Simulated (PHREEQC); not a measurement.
A solution holds 0.21 mol/kgw NaH2PO4, 7.9e-05 mol/kgw Na2B4O7 and 0.176 mol/kgw KCl, at 25 °C. It is in equilibrium with CO2 at log p = 0 (atm). Otherwise closed; pH follows from the charge balance.

Model: ion-association model, phreeqc.dat, run in PHREEQC.

No solid was allowed to form.

Question: Predict the pH, specific conductance.

Answer: pH 4.28; specific conductance 32000 µS/cm.

Question: In which forms is C present?

Answer: CO2 99 %, HCO3- 1.3 % of the C.
